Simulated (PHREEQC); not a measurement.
PHREEQC input (Pitzer model, pitzer.dat):

```
SOLUTION 1
  temp 38
  units mol/kgw
  pH 7 charge
  K 4.2
  Cl 0.156
  Ca 0.078
END
```

Output (species under 1e-12 mol/kgw left out):

```
Initial solution 1.

-----------------------------Solution composition------------------------------

	Elements           Molality       Moles

	Ca                7.800e-02   7.800e-02
	Cl                1.560e-01   1.560e-01
	K                 4.200e+00   4.200e+00

----------------------------Description of solution----------------------------

                                       pH  =  14.612      Charge balance
                                       pe  =   4.000
    Specific Conductance (µS/cm,  38°C)  = 574708
                        Density (g/cm³)  =   1.16156
                               Volume (L)  =   1.07123
                        Activity of water  =   0.810
                 Ionic strength (mol/kgw)  =   4.434e+00
                       Mass of water (kg)  =   1.000e+00
                 Total alkalinity (eq/kg)  =   4.200e+00
                       Temperature (°C)  =  38.00
                  Electrical balance (eq)  =  -9.445e-10
 Percent error, 100*(Cat-|An|)/(Cat+|An|)  =  -0.00
                               Iterations  =  23
                         Gamma iterations  =   7
                      Osmotic coefficient  =   1.35742
                         Density of water  =   0.99296
                                  Total H  = 1.152124e+02
                                  Total O  = 5.970622e+01

----------------------------Distribution of species----------------------------

                                                    MacInnes  MacInnes
                                MacInnes       Log       Log       Log    mole V
   Species          Molality    Activity  Molality  Activity     Gamma  cm³/mol

   OH-             4.200e+00   8.494e+00     0.623     0.929     0.306      3.24
   H2O             5.551e+01   8.097e-01     1.744    -0.092     0.000     18.14
Ca            7.800e-02
   Ca+2            7.800e-02   2.749e-05    -1.108    -4.561    -3.453    -14.44
Cl            1.560e-01
   Cl-             1.560e-01   9.306e-02    -0.807    -1.031    -0.224     20.10
K             4.200e+00
   K+              4.200e+00   3.529e+00     0.623     0.548    -0.076     11.56

------------------------------Saturation indices-------------------------------

  Phase               SI** log IAP   log K(311 K,   1 atm)

  H2O(g)           -1.28     -0.09    1.18  H2O
  Portlandite       2.49     -2.70   -5.19  Ca(OH)2
  Sylvite          -1.51     -0.48    1.03  KCl

**For a gas, SI = log10(fugacity). Fugacity = pressure * phi / 1 atm.
  For ideal gases, phi = 1.
```

Precipitation was switched off in this run. Species that the database lacks are ignored. In brines, pH and single-ion activities rest on the MacInnes convention. At this temperature some constants are extrapolated from 25 °C, and those without enthalpy data are left unchanged. Rows of some solids may be left out of the saturation table. The pe isn't typed and stays at its default of 4, so the indices of metals, sulfur and redox gases mean little. Solids whose constants lack an enthalpy keep their 25 °C log K in the table.
